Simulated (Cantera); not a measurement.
Source: NASA polynomial tables (part measured, part estimated), evaluated in Cantera. Values are per mole of reaction as written; species without (g) are pure solids or liquids, kept so even where they would boil at 1 bar.

Task: Between 300 and 898 K, where is each reaction favourable under standard conditions?
- 2 PbCl₂ + CF₂(g) → Pb + PbF₂ + CCl₄(g)

Result: 
- 2 PbCl₂ + CF₂(g) → Pb + PbF₂ + CCl₄(g): ΔG° is 136 kJ at 300 K and 155 kJ at 898 K; it stays positive (K < 1). ΔH° is 89 kJ and ΔS° -74 J/K at 898 K.
